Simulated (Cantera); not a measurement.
Cantera with NASA thermochemical tables; ideal gases at 1 bar, condensed phases pure. Values are per mole of reaction as written; species without (g) are pure solids or liquids, kept so even where they would boil at 1 bar. VN, VO: taken at fixed stoichiometry.

N2(g) + 4 VO = 2 VN + 2 VO2(g)

```
T (K)  ΔH° (kJ)  ΔS° (J/K)  ΔG° (kJ)  log10 K
-----  --------  ---------  --------  -------
1048          ?          ?         ?        ?
1148      785.8      192.9     564.3   -25.68
1248          ?          ?         ?        ?
1348      772.6      182.4     526.8   -20.41
1448      765.5      177.3     508.8   -18.35
1548          ?          ?         ?        ?
```

Task: Some entries are withheld; supply them.

Result: 
- 1048, ΔH° (kJ): 791.8
- 1048, ΔS° (J/K): 198.4
- 1048, ΔG° (kJ): 583.9
- 1048, log10 K: -29.10
- 1248, ΔH° (kJ): 779.4
- 1248, ΔS° (J/K): 187.6
- 1248, ΔG° (kJ): 545.3
- 1248, log10 K: -22.82
- 1548, ΔH° (kJ): 757.9
- 1548, ΔS° (J/K): 172.2
- 1548, ΔG° (kJ): 491.3
- 1548, log10 K: -16.58
